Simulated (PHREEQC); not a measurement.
Part of a PHREEQC output (ion-association model, phreeqc.dat) (species under 1e-09 mol/kgw left out):

```
Initial solution 1.

-----------------------------Solution composition------------------------------

	Elements           Molality       Moles

	F                 2.131e-02   2.131e-02
	N(-3)             3.100e-04   3.100e-04

----------------------------Description of solution----------------------------

                                       pH  =   2.473      Charge balance
                                       pe  =   4.000
    Specific Conductance (µS/cm,  25°C)  = 1407
                        Density (g/cm³)  =   0.99725
                               Volume (L)  =   1.00319
                        Activity of water  =   1.000
                 Ionic strength (mol/kgw)  =   3.889e-03
                       Mass of water (kg)  =   1.000e+00
                 Total alkalinity (eq/kg)  =  -2.100e-02
                       Temperature (°C)  =  25.00
                  Electrical balance (eq)  =  -4.224e-12
 Percent error, 100*(Cat-|An|)/(Cat+|An|)  =  -0.00
                               Iterations  =   7
                                  Total H  = 1.110347e+02
                                  Total O  = 5.550622e+01

----------------------------Distribution of species----------------------------

                                               Log       Log       Log    mole V
   Species          Molality    Activity  Molality  Activity     Gamma  cm³/mol

   H+              3.579e-03   3.365e-03    -2.446    -2.473    -0.027      0.00
   H2O             5.551e+01   9.996e-01     1.744    -0.000     0.000     18.07
F             2.131e-02
   HF              1.718e-02   1.720e-02    -1.765    -1.765     0.000     12.50
   F-              3.649e-03   3.408e-03    -2.438    -2.468    -0.030     -1.29
   HF2-            2.406e-04   2.248e-04    -3.619    -3.648    -0.029     22.09
N(-3)         3.100e-04
   NH4+            3.100e-04   2.891e-04    -3.509    -3.539    -0.030     17.99

------------------------------Saturation indices-------------------------------

  Phase               SI** log IAP   log K(298 K,   1 atm)

  H2(g)           -13.00    -16.10   -3.10  H2
  H2O(g)           -1.50     -0.00    1.50  H2O
  NH3(g)          -12.11    -10.31    1.80  NH3
  O2(g)           -57.30    -60.19   -2.89  O2

**For a gas, SI = log10(fugacity). Fugacity = pressure * phi / 1 atm.
  For ideal gases, phi = 1.
```

**Question.** What share of the F does its main species hold, and what mean charge does dissolved F carry?

**Answer.** HF holds 81 % of the F; over all its species the charge per F is -0.18.

Precipitation was switched off in this run. Rows of some solids may be left out of the saturation table. The pe isn't typed and stays at its default of 4, so the indices of metals, sulfur and redox gases mean little. The printed conductance leaves out ions that have no diffusion coefficient in the database.
